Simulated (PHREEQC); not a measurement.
PHREEQC input (ion-association model, phreeqc.dat):

```
SOLUTION 1
  temp 10
  units mol/kgw
  pH 7 charge
  Cl 0.40036
  Cu(2) 0.2
  Fe(3) 0.00012
END
```

Output (species under 1e-12 mol/kgw left out):

```
Initial solution 1.

-----------------------------Solution composition------------------------------

	Elements           Molality       Moles

	Cl                4.004e-01   4.004e-01
	Cu(2)             2.000e-01   2.000e-01
	Fe(3)             1.200e-04   1.200e-04

----------------------------Description of solution----------------------------

                                       pH  =   3.962      Charge balance
                                       pe  =   4.000
    Specific Conductance (µS/cm,  10°C)  = 20479
                        Density (g/cm³)  =   1.02416
                               Volume (L)  =   1.00268
                        Activity of water  =   0.990
                 Ionic strength (mol/kgw)  =   5.549e-01
                       Mass of water (kg)  =   1.000e+00
                 Total alkalinity (eq/kg)  =  -2.400e-04
                       Temperature (°C)  =  10.00
                  Electrical balance (eq)  =   3.537e-14
 Percent error, 100*(Cat-|An|)/(Cat+|An|)  =   0.00
                               Iterations  =   9
                                  Total H  = 1.110127e+02
                                  Total O  = 5.550636e+01

----------------------------Distribution of species----------------------------

                                               Log       Log       Log    mole V
   Species          Molality    Activity  Molality  Activity     Gamma  cm³/mol

   H+              1.426e-04   1.091e-04    -3.846    -3.962    -0.116      0.00
   OH-             4.235e-11   2.670e-11   -10.373   -10.574    -0.200     -3.82
   H2O             5.551e+01   9.902e-01     1.744    -0.004     0.000     18.02
Cl            4.004e-01
   Cl-             3.769e-01   2.447e-01    -0.424    -0.611    -0.188     17.97
   CuCl+           2.077e-02   1.347e-02    -1.683    -1.871    -0.188      6.44
   CuCl2           1.313e-03   1.492e-03    -2.882    -2.826     0.055      8.95
   FeCl+2          1.181e-05   2.526e-06    -4.928    -5.598    -0.670     (0)
   FeCl2+          6.698e-06   4.555e-06    -5.174    -5.341    -0.167     (0)
   CuCl3-          1.510e-06   9.792e-07    -5.821    -6.009    -0.188     (0)
   FeCl3           9.810e-08   1.115e-07    -7.008    -6.953     0.055     (0)
   CuCl4-2         3.895e-09   8.331e-10    -8.409    -9.079    -0.670     (0)
Cu(2)         2.000e-01
   Cu+2            1.779e-01   4.432e-02    -0.750    -1.353    -0.604    -25.51
   CuCl+           2.077e-02   1.347e-02    -1.683    -1.871    -0.188      6.44
   CuCl2           1.313e-03   1.492e-03    -2.882    -2.826     0.055      8.95
   CuOH+           6.202e-06   4.022e-06    -5.207    -5.396    -0.188     (0)
   Cu2(OH)2+2      4.870e-06   1.475e-06    -5.312    -5.831    -0.519     (0)
   CuCl3-          1.510e-06   9.792e-07    -5.821    -6.009    -0.188     (0)
   Cu(OH)2         6.711e-08   7.626e-08    -7.173    -7.118     0.055     (0)
   CuCl4-2         3.895e-09   8.331e-10    -8.409    -9.079    -0.670     (0)
Fe(3)         1.200e-04
   FeOH+2          6.097e-05   1.304e-05    -4.215    -4.885    -0.670     (0)
   Fe(OH)2+        3.115e-05   2.153e-05    -4.507    -4.667    -0.160     (0)
   FeCl+2          1.181e-05   2.526e-06    -4.928    -5.598    -0.670     (0)
   FeCl2+          6.698e-06   4.555e-06    -5.174    -5.341    -0.167     (0)
   Fe+3            6.291e-06   5.640e-07    -5.201    -6.249    -1.047     (0)
   Fe2(OH)2+4      1.044e-06   8.791e-09    -5.981    -8.056    -2.075     (0)
   Fe3(OH)4+5      2.961e-07   1.698e-10    -6.529    -9.770    -3.242     (0)
   FeCl3           9.810e-08   1.115e-07    -7.008    -6.953     0.055     (0)
   Fe(OH)3         1.113e-08   1.264e-08    -7.954    -7.898     0.055     (0)

------------------------------Saturation indices-------------------------------

  Phase               SI** log IAP   log K(283 K,   1 atm)

  Fe(OH)3(a)        0.73      5.62    4.89  Fe(OH)3
  Goethite          6.07      5.63   -0.44  FeOOH
  H2(g)           -15.95    -19.01   -3.05  H2
  H2O(g)           -1.91     -0.00    1.91  H2O
  Hematite         14.07     11.26   -2.81  Fe2O3
  O2(g)           -56.71    -59.47   -2.77  O2

**For a gas, SI = log10(fugacity). Fugacity = pressure * phi / 1 atm.
  For ideal gases, phi = 1.
```

No solid was allowed to form. Saturation is exceeded, for instance for Hematite (slow to form), Goethite (slow to form); the values hold only as long as no solid forms. Away from 25 °C the constants follow the database's enthalpies or fits; those with neither stay at their 25 °C values. Rows of some solids may be left out of the saturation table. The pe isn't typed and stays at its default of 4, so the indices of metals, sulfur and redox gases mean little. The printed conductance leaves out ions that have no diffusion coefficient in the database. Solids whose constants lack an enthalpy keep their 25 °C log K in the table.
